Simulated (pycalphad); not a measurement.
Source of the numbers: pycalphad with the COST 507 light-alloy database (1999); pressure 1 atm. The database dates from 1999; later assessments differ in places, in temperatures and in the compounds included. Amounts are mole fractions of atoms. Diffusion is slow at the low end, where real alloys seldom reach equilibrium.

Q: Give the equilibrium state of V-6.563Si (wt.%) at 650 K.

A: BCC_A2, fraction 0.538, with 0.01 Si wt.%; SIV3, fraction 0.462, with 15.1 Si wt.%.

Database names, with the compositions (at.%) that they take in these runs: SIV3: V 75-80 Si 20-25. BCC_A2 is bcc.
